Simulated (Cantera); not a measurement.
A Cantera script and its output.

```python
import numpy as np
import cantera as ct

gas = ct.Solution("gri30.yaml")
gas.TPX = 1450, 75000, {'C2H4': 1, 'O2': 2.73, 'N2': 10.3}
reactor = ct.IdealGasConstPressureReactor(gas, energy="on", clone=False)
net = ct.ReactorNet([reactor])
net.rtol, net.atol = 1e-08, 1e-16
show = ['C2H4', 'O2', 'N2O', 'H2', 'H2O', 'NO']
times = np.geomspace(3e-06, 0.2, 16)

steps = ct.SolutionArray(gas, extra=["t"])
rows = []
print(f"{'t/s':>10s}{'T/K':>9s}{'P/Pa':>11s}" + "".join(f"{s:>11s}" for s in show))
for t in times:
    while net.time < t:
        t_next = net.step()
        steps.append(gas.state, t=t_next)
    rows.append([np.interp(t, steps.t, y) for y in (steps.T, steps.P, *steps(*show).X.T)])
    print(f"{t:10.3e}{rows[-1][0]:9.1f}{rows[-1][1]:11.4g}" + "".join(f"{x:11.3e}" for x in rows[-1][2:]))
rate = np.gradient(steps.T, steps.t)
print("integrator steps:", len(steps.t))
if steps.T.max() > steps.T[0] + 200:
    print(f"time of steepest temperature rise: {steps.t[rate.argmax()]:.4e} s")
gas.TPX = 1450, 75000, {'C2H4': 1, 'O2': 2.73, 'N2': 10.3}
gas.equilibrate("HP")
print(f"equilibrium (HP): T = {gas.T:.1f} K  " + "  ".join(f"{s} {gas[s].X[0]:.3e}" for s in show))
```

It prints:

```
       t/s      T/K       P/Pa       C2H4         O2        N2O         H2        H2O         NO
 3.000e-06   1450.0    7.5e+04  7.128e-02  1.946e-01  2.976e-14  7.700e-07  6.898e-10  1.690e-18
 6.291e-06   1450.0    7.5e+04  7.127e-02  1.946e-01  6.677e-14  1.621e-06  5.594e-09  1.215e-17
 1.319e-05   1450.0    7.5e+04  7.127e-02  1.946e-01  2.335e-13  3.505e-06  8.219e-08  1.708e-16
 2.766e-05   1450.1    7.5e+04  7.122e-02  1.945e-01  1.290e-11  2.069e-05  9.161e-06  2.329e-14
 5.801e-05   2448.7    7.5e+04  3.148e-06  4.779e-02  7.073e-08  2.353e-02  8.965e-02  2.424e-05
 1.216e-04   2559.9    7.5e+04  6.861e-24  2.626e-02  1.277e-07  2.179e-02  8.535e-02  2.438e-04
 2.551e-04   2671.7    7.5e+04  1.181e-23  2.403e-02  1.993e-07  2.018e-02  9.122e-02  8.153e-04
 5.349e-04   2770.6    7.5e+04  2.393e-23  2.138e-02  3.210e-07  1.855e-02  9.669e-02  2.314e-03
 1.122e-03   2800.3    7.5e+04  3.337e-23  1.962e-02  3.928e-07  1.810e-02  9.865e-02  5.174e-03
 2.352e-03   2797.8    7.5e+04  3.604e-23  1.851e-02  4.282e-07  1.827e-02  9.889e-02  8.374e-03
 4.932e-03   2795.8    7.5e+04  3.710e-23  1.802e-02  4.481e-07  1.836e-02  9.896e-02  9.839e-03
 1.034e-02   2795.6    7.5e+04  3.721e-23  1.797e-02  4.502e-07  1.837e-02  9.897e-02  9.980e-03
 2.169e-02   2795.6    7.5e+04  3.721e-23  1.797e-02  4.502e-07  1.837e-02  9.897e-02  9.981e-03
 4.548e-02   2795.6    7.5e+04  3.721e-23  1.797e-02  4.502e-07  1.837e-02  9.897e-02  9.981e-03
 9.538e-02   2795.6    7.5e+04  3.721e-23  1.797e-02  4.502e-07  1.837e-02  9.897e-02  9.981e-03
 2.000e-01   2795.6    7.5e+04  3.721e-23  1.797e-02  4.502e-07  1.837e-02  9.897e-02  9.981e-03
integrator steps: 1564
time of steepest temperature rise: 5.5434e-05 s
equilibrium (HP): T = 2795.6 K  C2H4 4.072e-23  O2 1.797e-02  N2O 4.502e-07  H2 1.837e-02  H2O 9.897e-02  NO 9.981e-03
```

Cantera simulation using GRI-Mech 3.0 (53 species, 325 reactions); the numbers are that mechanism's predictions, not measurements. GRI-Mech 3.0 was tuned for natural gas; its chemistry of ethylene as a main component is partial and can be far from experiment.
